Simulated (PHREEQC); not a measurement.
0.01 mol of Chalcedony (SiO2) is brought to equilibrium with 1 kg of water holding 0.1 mol NaCl, at 25 °C, the pH being set by adding NaOH or HCl. Oxygen alone is held at its pressure in air (log pO2 = -0.68). No CO2 enters from the air. Solids allowed: Chalcedony. Others were left out.

All values are PHREEQC results (ion-association model, phreeqc.dat), not measurements.

| pH | dissolved Si (mol/kgw) | H3SiO4- (mol/kgw) |
|---|---|---|
| 3 | 0.000273 | 5.35e-11 |
| 3.44 | 0.000273 | 1.47e-10 |
| 3.88 | 0.000273 | 4.06e-10 |
| 4.31 | 0.000273 | 1.09e-9 |
| 4.75 | 0.000273 | 3.01e-9 |
| 5.19 | 0.000273 | 8.28e-9 |
| 5.62 | 0.000273 | 2.23e-8 |
| 6.06 | 0.000273 | 6.14e-8 |
| 6.5 | 0.000273 | 1.69e-7 |
| 6.94 | 0.000273 | 4.66e-7 |
| 7.38 | 0.000274 | 1.28e-6 |
| 7.81 | 0.000276 | 3.45e-6 |
| 8.25 | 0.000282 | 9.51e-6 |
| 8.69 | 0.000299 | 2.62e-5 |
| 9.12 | 0.000343 | 7.05e-5 |
| 9.56 | 0.000467 | 0.000194 |
| 10 | 0.000809 | 0.000535 |

Species that the database lacks are ignored.
